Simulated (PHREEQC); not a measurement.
Dissolve 0.12 mol KHCO3, 0.00059 mol Na2HPO4, 0.68 mol NaCl and 0.0098 mol HBr per kg of water at 25 °C. Closed to the air; pH follows from the charge balance.

Model: ion-association model, wateq4f.dat, run in PHREEQC.

This is a speciation only: nothing precipitates in the calculation.

What pH, activity of water does the model give?

pH 7.07; activity of water 0.973.

In which forms is C present?

HCO3- 79 %, NaHCO3 12 %, CO2 8.6 % of the C.

Caution: at this ionic strength the ion-association model is outside its range; a Pitzer model would be the better tool where its parameters exist. H3PO4, which wateq4f.dat lacks, is added to it with the constant of phreeqc.dat.
